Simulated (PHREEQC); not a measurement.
# Polishing slurry liquid

Solution (20 °C): 0.0045 mol/kgw K2CO3, 0.0089 mol/kgw Al(NO3)3 and 0.0047 mol/kgw CuSO4. Closed to the air; pH follows from the charge balance.

All values are PHREEQC results (ion-association model, wateq4f.dat), not measurements.

**Question.** Give the saturation index SI = log(IAP/K) of Malachite (Cu2(OH)2CO3), Basaluminite (Al4(OH)10SO4), Boehmite (AlOOH), Cu2(OH)3NO3 (Cu2(OH)3NO3), before anything precipitates. Which could form?

**Answer.** Malachite +2.39; Basaluminite +16.40; Boehmite +4.35; Cu2(OH)3NO3 -0.01. Supersaturated: Malachite, Basaluminite, Boehmite. (pH 5.53.)
